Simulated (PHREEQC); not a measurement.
Solution (25 °C): 0.013 mol HF, 5.9e-05 mol KF, 0.021 mol H2SiF6 and 8.9e-05 mol HCl per kg of water. Closed to the air; pH follows from the charge balance.

Equilibrium calculation in PHREEQC: ion-association model, phreeqc.dat.

Question: Give the saturation index SI = log(IAP/K) of Chalcedony (SiO2), SiO2(a) (SiO2), Quartz (SiO2), before anything precipitates. Which could form?

Answer: Chalcedony -1.20; SiO2(a) -2.04; Quartz -0.77. All of them are undersaturated. (pH 1.45.)

SiF6-2 is the database's only silicon fluoride.
